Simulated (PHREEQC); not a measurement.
Make-up at 25 °C: 0.0077 mol HF, 4.3e-05 mol (NH4)2SiF6, 0.05 mol H3AsO4 and 0.12 mol H2SO4 per kg of water. Closed to the air; pH follows from the charge balance.

All values are PHREEQC results (ion-association model, wateq4f.dat), not measurements.

Give the saturation index SI = log(IAP/K) of Quartz (SiO2), SiO2(a) (SiO2), Chalcedony (SiO2), before anything precipitates. Which could form?

Quartz -1.25; SiO2(a) -2.52; Chalcedony -1.68. All of them are undersaturated. (pH 0.94.)

SiF6-2 is the database's only silicon fluoride.

A positive SI says that a solid can form, not how fast.
